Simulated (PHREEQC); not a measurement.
0.15 g of hydrous ferric oxide (600 m²/g; 0.2 weak and 0.005 strong sites per Fe, Dzombak-Morel constants, diffuse double layer) in 1 kg of water with 0.01 mol/kgw of an inert sodium salt and 5.2e-07 mol CuSO4 and 6.5e-05 mol CdCl2, at 25 °C; the pH is set by adding NaOH or the inert anion's acid. Oxygen is held at 0.21 atm. The system is closed to CO2. Precipitation was switched off in this run.

All values are PHREEQC results (ion-association model, wateq4f.dat), not measurements.

```csv
pH,S sorbed (%),Cu sorbed (%),Cd sorbed (%),surface charge σ (C/m²),surface potential ψ (mV)
4,99.9,1.6,0.0,0.217,184
4.67,99.7,19.3,0.1,0.144,164
5.33,98.2,75.8,1.0,0.088,139
6.67,36.3,99.3,15.6,0.027,80
7.33,5.4,99.6,44.0,0.014,52
8,0.6,99.3,87.7,0.006,26
8.67,0.0,99.1,99.1,-0.002,-8
9.33,0.0,98.9,99.9,-0.011,-44
10.67,0.0,97.9,100.0,-0.051,-110
11.33,0.0,95.7,100.0,-0.093,-136
12,0.0,79.7,100.0,-0.161,-150
```

The database's constant for dissolved Cu(OH)2 is higher than later reviews accept.
